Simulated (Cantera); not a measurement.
An isothermal, constant-pressure homogeneous reactor starts with 1.15 % C2H4, 2.97 % O2, 95.9 % N2, equivalence ratio 1.2, at 1475 K and 1000000 Pa.

Detailed kinetics in Cantera: GRI-Mech 3.0 (53 species, 325 reactions). GRI-Mech 3.0 was tuned for natural gas; its chemistry of ethylene as a main component is partial and can be far from experiment. The temperature is held fixed by assumption; the heat of reaction is taken as removed at once.

One state of this run: x C2H4 = <1e-12; x O2 = 1.10e-7; x NO = 3.33e-6; x CH2O = 1.18e-10; x HCO = 8.60e-10. x: mole fraction; the columns are a selection and need not sum to one.

Which value of t (s) does it belong to?
A) 0.00435
B) 0.761
C) 0.000197
D) 0.000552

A, 0.00435
